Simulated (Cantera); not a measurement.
Mixture: CH3OH : O2 : N2 = 1 : 2.24 : 6.94 (molar parts), at 750 Torr, adiabatic and at constant volume. Ignition delay is the time to a rise of 400 K.

Cantera simulation using GRI-Mech 3.0 (53 species, 325 reactions); the numbers are that mechanism's predictions, not measurements. GRI-Mech 3.0 was tuned for natural gas; its chemistry of methanol as a main component is partial and can be far from experiment.

Task: At T0 = 1425 K, what is the delay, and which 7 reactions control it most (d ln τ / d ln k, from doubling and halving each rate constant)?

Result: The delay is 0.465 ms.
| reaction | d ln τ / d ln k | faster rate |
|---|---|---|
| 2 OH (+M) <=> H2O2 (+M) | -0.25 | shortens it |
| CH2O + HO2 <=> H2O2 + HCO | -0.21 | shortens it |
| CH3 + OH (+M) <=> CH3OH (+M) | -0.21 | shortens it |
| CH2(S) + H2O (+M) <=> CH3OH (+M) | -0.16 | shortens it |
| H + O2 <=> O + OH | -0.14 | shortens it |
| CH3OH + OH <=> CH3O + H2O | -0.11 | shortens it |
| CH3OH + H <=> CH2OH + H2 | 0.11 | lengthens it |
